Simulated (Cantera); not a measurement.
A perfectly stirred reactor is fed with C₂H₆ : O₂ : N₂ = 1 : 2.5 : 12.2 (molar parts), equivalence ratio 1.4, at 6.71 atm; it is adiabatic with a 625 K inlet, and is followed from long to short residence time, starting on the burning branch (τ in s: 0.37, 0.14, 0.052, 0.02, 0.0074, 0.0028, 0.0011, 0.0004, 0.00015, 5.7e-05, 2.1e-05, 8.1e-06).

Cantera simulation using GRI-Mech 3.0 (53 species, 325 reactions); the numbers are that mechanism's predictions, not measurements.

Q: What does this change do: inlet temperature 625 to 600 K?

A: 
| quantity | before | after |
|---|---|---|
| blow-out, bracketed by the residence times tried | burning at 0.150 ms, out at 57.0 µs | burning at 0.150 ms, out at 57.0 µs |
| x(C₂H₆) at τ = 0.370 s | 1.15e-7 | 1.36e-7 |
| x(O₂) at τ = 0.370 s | 1.74e-5 | 2.01e-5 |
| x(C₂H₂) at τ = 0.370 s | 3.23e-5 | 4.24e-5 |
| x(H) at τ = 0.370 s | 0.000217 | 0.000191 |
| x(H₂O) at τ = 0.370 s | 0.130 | 0.130 |
| x(C₂H₆) at τ = 1.10 ms | 3.33e-5 | 3.93e-5 |
| x(O₂) at τ = 1.10 ms | 0.00212 | 0.00236 |
| x(C₂H₂) at τ = 1.10 ms | 0.00195 | 0.00217 |
| x(H) at τ = 1.10 ms | 0.000548 | 0.000498 |
| x(H₂O) at τ = 1.10 ms | 0.132 | 0.133 |
